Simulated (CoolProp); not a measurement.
CHF3 (R23) at 236.92 K and 0.617 MPa is compressed adiabatically to 3.03 MPa with isentropic efficiency 0.8. Each further row changes one setting.

Computed with CoolProp (reference Helmholtz-energy equation of state, Penoncello 2003).

```csv
case,work (kJ/kg),final temperature (K),final density (kg/m³)
as stated,(withheld),(withheld),(withheld)
efficiency 1,(withheld),321.6,(withheld)
efficiency 0.65,(withheld),(withheld),(withheld)
```

Problem. Some entries are withheld; supply them.

Solution. 
- as stated, work (kJ/kg): 55.3
- as stated, final temperature (K): 332.5
- as stated, final density (kg/m³): 92.6
- efficiency 1, work (kJ/kg): 44.2
- efficiency 1, final density (kg/m³): 98.9
- efficiency 0.65, work (kJ/kg): 68.0
- efficiency 0.65, final temperature (K): 345.4
- efficiency 0.65, final density (kg/m³): 86.5
